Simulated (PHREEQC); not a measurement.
## Ultrapure water in contact with air or piping: speciation

A made-up water analysis in mg/kgw, 20 °C, pH 5.82, pe -0:

```csv
constituent,mg/kgw
Na,0.213
K,0.038
Ca,0.0923
Mg,0.0167
Cl,0.131
S(6) as SO4,0.417
Alkalinity as HCO3,0.229
Si as SiO2,0.0261
B,0.000201
Fe(2),0.00131
F,0.00234
```

Cl is adjusted to close the charge balance.
Valence states are taken as typed.

Computed with PHREEQC (ion-association model, phreeqc.dat).

Question: Give the saturation index SI = log(IAP/K) of SiO2(a) (SiO2), Quartz (SiO2), Chalcedony (SiO2), before anything precipitates. Which could form?

Answer: SiO2(a) -3.61; Quartz -2.31; Chalcedony -2.75. All of them are undersaturated. (pH 5.82.)

SiF6-2 is the database's only silicon fluoride. Real BF4- forms and hydrolyses slowly; the run takes it at equilibrium. Fluoro complexes past AlF4- and FeF3 are missing from the database.
